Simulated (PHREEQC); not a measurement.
## Polishing slurry liquid: an equilibrium model

Make-up at 70 °C: 16 mmol/kgw KOH, 0.096 mmol/kgw Fe(NO3)3 and 0.0041 mmol/kgw CO2. Closed to the air; pH follows from the charge balance.

Equilibrium calculation in PHREEQC: ion-association model, wateq4f.dat.

Question: Give the saturation index SI = log(IAP/K) of Hematite (Fe2O3), Goethite (FeOOH), before anything precipitates. Which could form?

Answer: Hematite +14.00; Goethite +5.91. Supersaturated: Hematite, Goethite. (pH 10.94.)

Away from 25 °C the constants follow the database's enthalpies or fits; those with neither stay at their 25 °C values.

A positive SI says that a solid can form, not how fast.
